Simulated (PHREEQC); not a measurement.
PHREEQC input (ion-association model, wateq4f.dat):

```
SOLUTION 1
  temp 25
  units mmol/kgw
  pH 7 charge
  Cl 92
  Ni 46
  B 4.9
END
```

Output (species under 1e-10 mol/kgw left out):

```
Initial solution 1.

-----------------------------Solution composition------------------------------

	Elements           Molality       Moles

	B                 4.900e-03   4.900e-03
	Cl                9.200e-02   9.200e-02
	Ni                4.600e-02   4.600e-02

----------------------------Description of solution----------------------------

                                       pH  =   5.632      Charge balance
                                       pe  =   4.000
                        Activity of water  =   0.998
                 Ionic strength (mol/kgw)  =   1.301e-01
                       Mass of water (kg)  =   1.000e+00
                 Total alkalinity (eq/kg)  =  -1.687e-18
                       Temperature (°C)  =  25.00
                  Electrical balance (eq)  =  -1.252e-17
 Percent error, 100*(Cat-|An|)/(Cat+|An|)  =  -0.00
                               Iterations  =   6
                                  Total H  = 1.110271e+02
                                  Total O  = 5.552092e+01

----------------------------Distribution of species----------------------------

                                               Log       Log       Log    mole V
   Species          Molality    Activity  Molality  Activity     Gamma  cm³/mol

   H+              2.861e-06   2.331e-06    -5.543    -5.632    -0.089      0.00
   OH-             5.780e-09   4.285e-09    -8.238    -8.368    -0.130     (0)
   H2O             5.551e+01   9.976e-01     1.744    -0.001     0.000     18.07
B             4.900e-03
   H3BO3           4.898e-03   5.047e-03    -2.310    -2.297     0.013     (0)
   H2BO3-          1.728e-06   1.246e-06    -5.763    -5.904    -0.142     (0)
Cl            9.200e-02
   Cl-             8.776e-02   6.535e-02    -1.057    -1.185    -0.128     (0)
   NiCl+           3.132e-03   2.402e-03    -2.504    -2.619    -0.115     (0)
   NiCl2           5.531e-04   5.699e-04    -3.257    -3.244     0.013     (0)
Ni            4.600e-02
   Ni+2            4.231e-02   1.463e-02    -1.374    -1.835    -0.461     (0)
   NiCl+           3.132e-03   2.402e-03    -2.504    -2.619    -0.115     (0)
   NiCl2           5.531e-04   5.699e-04    -3.257    -3.244     0.013     (0)
   NiOH+           1.127e-06   8.645e-07    -5.948    -6.063    -0.115     (0)
   Ni(OH)2         2.601e-10   2.681e-10    -9.585    -9.572     0.013     (0)

------------------------------Saturation indices-------------------------------

  Phase               SI** log IAP   log K(298 K,   1 atm)

  Bunsenite        -3.02      9.43   12.45  NiO
  H2(g)           -19.26    -22.41   -3.15  H2
  H2O(g)           -1.51     -0.00    1.51  H2O
  Ni(OH)2          -1.37      9.43   10.80  Ni(OH)2
  O2(g)           -44.66    -47.55   -2.89  O2

**For a gas, SI = log10(fugacity). Fugacity = pressure * phi / 1 atm.
  For ideal gases, phi = 1.
```

Precipitation was switched off in this run. Rows of some solids may be left out of the saturation table. The pe isn't typed and stays at its default of 4, so the indices of metals, sulfur and redox gases mean little.
